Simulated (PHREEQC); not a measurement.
Predominance of As at 10 °C: total As 0.0008 mol/kgw, S(6) 0.00011, in an inert sodium salt; pH is set by adding NaOH or an inert acid, and the ionic strength runs from 0.10 to 0.23 mol/kgw over the map. No CO2 enters from the air. The second axis is pe, inside the stability field of water, with full redox equilibrium; S(-2) is shut off. The run lets Arsenolite, As_native precipitate or redissolve, and no other solid.  Each point names the form that holds most of the As.

Model: ion-association model, wateq4f.dat, run in PHREEQC.

Problem. Which form predominates at each of these points? (1) pH 4, pe 1 (Eh 0.06 V); (2) pH 1, pe 16 (Eh 0.90 V); (3) pH 13, pe -1 (Eh -0.06 V); (4) pH 5, pe -3 (Eh -0.17 V); (5) pH 10, pe 10 (Eh 0.56 V); (6) pH 8, pe 3 (Eh 0.17 V); (7) pH 13, pe -6 (Eh -0.34 V).

Solution. (1) H3AsO3 (aq); (2) H3AsO4 (aq); (3) AsO4-3; (4) As_native (solid); (5) HAsO4-2; (6) HAsO4-2; (7) AsO4-3.

Phases and species missing from the database can't appear, and slow reactions may keep a real system off this map. Constants without temperature data keep their 25 °C values here.
